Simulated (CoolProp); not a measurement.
The fluid at 298.15 K and 10 MPa flows at 0.24 m/s in a round tube of 25 mm bore and 45 µm roughness, fully developed (64/Re and Nu = 3.66 if laminar; Colebrook and Gnielinski if turbulent). The same conditions are run with several fluids, on thermodynamics alone (safety and materials aside).

Model: reference Helmholtz-energy equation of state of each fluid (cyclopentane: Gedanitz 2015; isopentane: Lemmon 2006; R407C: Lemmon 2003; methanol: de Reuck 1993; n-hexane: Thol 2019), in CoolProp. Blends and air are pseudo-pure fits.

Problem. Rank cyclopentane, isopentane, R407C, methanol, n-hexane by Reynolds number, highest first.

Solution. R407C (40000), isopentane (17500), cyclopentane (13400), n-hexane (12100), methanol (8280)

| fluid | Darcy friction factor | pressure drop (Pa/m) | heat-transfer coefficient (W/(m² K)) | mass flow (kg/h) |
|---|---|---|---|---|
| cyclopentane | 0.0316 | 27.3 | 490 | 318 |
| isopentane | 0.0301 | 21.8 | 512 | 266 |
| R407C | 0.0267 | 36.6 | 768 | 505 |
| methanol | 0.0349 | 32.0 | 567 | 337 |
| n-hexane | 0.0322 | 24.7 | 467 | 282 |

Transport values come from each fluid's own correlations; those of cyclopentane, isopentane are estimates that may be off by 10 % or more.
